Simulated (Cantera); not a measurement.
Input: 1 mol C₂H₄, 0.047 mol O₂, 13 mol N₂, held at 600 K and 75.0 Torr.

Equilibrium computed with Cantera from the NASA thermochemical tables; the gas is ideal and each condensed phase is pure. Candidate condensed phases: C, C₆H₆, C₇H₈, C₈H₁₈, H₂O; 136 gas species. Rates play no part.

Base state: N₂ 0.897, H₂ 0.0612, CH₄ 0.0353, H₂O 0.00616, CO₂ 0.000140, NH₃ 5.96e-5, CO 4.94e-5 (mole fractions); condensed: C(graphite).

Question: What changes in the equilibrium state with this change: temperature from 600 K to 625 K?

Answer: 
```
species             before     after
----------------  --------  --------
N₂                   0.897     0.890
H₂                  0.0612    0.0756
CH₄                 0.0353    0.0277
CO                 4.94e-5  0.000114
CO₂               0.000140  0.000186
NH₃                5.96e-5   5.40e-5
H₂O                0.00616   0.00595
C(graphite), mol      1.49      1.59
```
